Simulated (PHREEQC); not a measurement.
Predominance of Fe at 10 °C: total Fe 1e-05 mol/kgw, F 0.00068, in an inert sodium salt; pH is set by adding NaOH or an inert acid, and the ionic strength runs from 0.10 to 0.23 mol/kgw over the map. No CO2 enters from the air. The second axis is pe, inside the stability field of water, with full redox equilibrium. Only these solids could form: Hematite, Magnetite.  Each point names the form that holds most of the Fe.

The numbers come from PHREEQC with the ion-association model, wateq4f.dat.

Which form predominates at each of these points? (1) pH 9, pe -7 (Eh -0.39 V); (2) pH 2, pe 6 (Eh 0.34 V); (3) pH 5, pe 10 (Eh 0.56 V); (4) pH 1, pe 15 (Eh 0.84 V); (5) pH 11, pe 7 (Eh 0.39 V); (6) pH 1, pe 6 (Eh 0.34 V); (7) pH 11, pe -9 (Eh -0.51 V).

(1) Magnetite (solid); (2) Fe+2; (3) Hematite (solid); (4) FeF+2; (5) Hematite (solid); (6) Fe+2; (7) Magnetite (solid).

Phases and species missing from the database can't appear, and slow reactions may keep a real system off this map. At this temperature some constants are extrapolated from 25 °C, and those without enthalpy data are left unchanged. Fluoro complexes past AlF4- and FeF3 are missing from the database. Solid Fe(OH)2 and iron metal are not in the database.
